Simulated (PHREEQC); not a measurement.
Dissolve 0.99 mmol/kgw Na2SO4, 2.3 mmol/kgw TMAH and 140 mmol/kgw Na2CO3 at 25 °C. Closed to the air; pH follows from the charge balance.

All values are PHREEQC results (ion-association model, wateq4f.dat), not measurements.

### Question
Give the saturation index SI = log(IAP/K) of Mirabilite (Na2SO4:10H2O), Nahcolite (NaHCO3), Natron (Na2CO3:10H2O), before anything precipitates. Which could form?

### Answer
Mirabilite -4.24; Nahcolite -3.14; Natron -2.08. All of them are undersaturated. (pH 11.46.)

(CH3)4N+ isn't in the database: it is added as a free cation with an ion size of 4 Å.
